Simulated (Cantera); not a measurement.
Standard-state values (1 bar) from the NASA 1993 polynomials, evaluated with Cantera. Values are per mole of reaction as written; species without (g) are pure solids or liquids, kept so even where they would boil at 1 bar.

Problem. Between 300 and 1700 K, where is each reaction favourable under standard conditions?
- 6 NO2(g) + 3 Al2O(g) = 6 AlN + 5 O3(g)

Solution. 
- 6 NO2(g) + 3 Al2O(g) = 6 AlN + 5 O3(g): ΔG° is -704 kJ at 300 K and 457 kJ at 1700 K; it changes sign between 1100 and 1200 K. ΔH° is -880 kJ and ΔS° -786 J/K at 1700 K.
